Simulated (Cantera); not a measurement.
A freely propagating, adiabatic, planar premixed flame of 7.64 % C2H6, 22.3 % O2, 69.1 % N2, 0.993 % H2, unburnt at 400 K and 1000000 Pa; mixture-averaged transport, grid criteria slope 0.08 and curve 0.16, no radiation.

Detailed kinetics in Cantera: GRI-Mech 3.0 (53 species, 325 reactions). Burning velocities carry a grid error of a few per cent, more on coarse grids.

x: mole fraction of selected species; z is measured from the peak of heat release.

```
z (mm)   T (K)  u (m/s)      x C2H6        x O2       x H2O       x CH2       x CH3       x CH4
-------  -----  -------  ----------  ----------  ----------  ----------  ----------  ----------
-0.128     400    0.516      0.0763       0.223     4.39e-5       <1e-8       <1e-8     1.04e-6
-0.0855    403    0.520      0.0761       0.222    0.000461       <1e-8       <1e-8     1.18e-5
-0.0641    415    0.539      0.0757       0.220  (withheld)       <1e-8       <1e-8  (withheld)
-0.0427    516    0.676      0.0730       0.210      0.0152       <1e-8     1.26e-8    0.000466
-0.0214   1048     1.42      0.0492       0.156      0.0720       <1e-8     6.15e-5     0.00272
-0.0107   1534     2.14      0.0193       0.102       0.119     3.54e-6     0.00131     0.00478
0         1972     2.80     0.00105      0.0481       0.160     7.11e-5     0.00217     0.00365
0.0107    2191     3.11     4.17e-6      0.0187       0.179     6.04e-5    0.000580    0.000747
0.0214    2270     3.21  (withheld)  (withheld)       0.184  (withheld)  (withheld)  (withheld)
0.0427    2333     3.29       <1e-8     0.00262       0.187     2.50e-7     1.86e-6     1.64e-6
0.0855    2385     3.35       <1e-8     0.00103       0.189       <1e-8       <1e-8       <1e-8
0.171     2419     3.39       <1e-8    0.000397       0.191       <1e-8       <1e-8       <1e-8
0.342     2436     3.41       <1e-8    0.000161       0.193       <1e-8       <1e-8       <1e-8
```

### Question
What belongs in the gaps?

### Answer

- -0.0641, x H2O: 0.00231
- -0.0641, x CH4: 6.31e-5
- 0.0214, x C2H6: 2.20e-8
- 0.0214, x O2: 0.00784
- 0.0214, x CH2: 1.22e-5
- 0.0214, x CH3: 9.00e-5
- 0.0214, x CH4: 9.06e-5
